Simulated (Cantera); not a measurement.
What does this Cantera script print?

```python
import numpy as np
import cantera as ct

gas_names = """
    F FO FO2 F2 F2O FS2F,fluorodisu H HF HOF HO2 HSO3F H2 H2F2 H2O H2O2 H2S H2SO4 H3F3 H4F4 H5F5 H6F6
    H7F7 O OH O2 O3 S SF SF2 SF3 SF4 SF5 SF6 SH SO SOF2 SO2 SO2F2 SO3 S2 S2F2,thiothiony S2O S8
""".split()
cond_names = """
    H2O(s) H2O(L) H2SO4(L) S(cr1) S(cr2) S(L)
""".split()


def load(file, names, dense=False):
    # The tables refer to 1 bar. Condensed volumes are neglected.
    table = {s.name: s for s in ct.Species.list_from_file(file)}
    out = []
    for n in names:
        d = dict(table[n].input_data)
        d["thermo"] = dict(d["thermo"], **{"reference-pressure": 1e5})
        if dense:
            d["equation-of-state"] = {"model": "constant-volume", "density": "1e6 g/cm^3"}
        out.append(ct.Species.from_dict(d))
    return out


gas = ct.Solution(thermo="ideal-gas", species=load("nasa_gas.yaml", gas_names))
cond = {s.name: ct.Solution(thermo="fixed-stoichiometry", species=[s], name=s.name)
        for s in load("nasa_condensed.yaml", cond_names, dense=True)}
atoms = {
    'SF6': {'S': 1, 'F': 6},
    'H2O': {'H': 2, 'O': 1},
}
top_T = {}  # K; cautious upper limits of use, not melting points


def equilibrate(T, P, feed):
    n = {}
    for name, mol in feed.items():
        for a, k in atoms[name].items():
            n[a] = n.get(a, 0.0) + k * mol
    gas.TPX = T, P, n
    mass = sum(n.values()) * gas.mean_molecular_weight
    gas.equilibrate("TP")
    valid = [c for c in cond.values() if c.min_temp <= T <= top_T.get(c.name, c.max_temp)]
    mix = ct.Mixture([(gas, mass / gas.mean_molecular_weight)] + [(c, 0.0) for c in valid])
    mix.T, mix.P = T, P
    mix.equilibrate("TP", solver="vcs", rtol=1e-11, max_steps=5000)
    return mix


results = []
feed = {'SF6': 1, 'H2O': 0.13}  # mol
T = 3423.15  # K
P = 410  # Pa
mix = equilibrate(T, P, feed)
results.append((T, P, feed, dict(zip(mix.species_names, mix.species_moles))))
x = sorted(zip(gas.X, gas.species_names), reverse=True)
print(f"T = {T:g} K  P = {P:g} Pa  gas = {mix.phase_moles(0):.4g} mol")
print("   x: " + "  ".join(f"{s} {v:.3e}" for v, s in x if v > 1e-06))
print("   condensed (mol): " + ("  ".join(f"{mix.phase(i).name} {mix.phase_moles(i):.4g}"
      for i in range(1, mix.n_phases) if mix.phase_moles(i) > 1e-12) or "none"))
```

Result:

```
T = 3423.15 K  P = 410 Pa  gas = 7.247 mol
   x: F 8.088e-01  S 1.371e-01  HF 1.893e-02  O 1.745e-02  H 1.692e-02  SO 4.667e-04  S2 1.372e-04  SF 1.137e-04  SH 1.142e-05  OH 8.445e-06  O2 7.633e-06  H2 4.804e-06
   condensed (mol): none
```

Cantera equilibrium calculation (NASA polynomials, part measured and part estimated; ideal gas, pure solids and liquids).
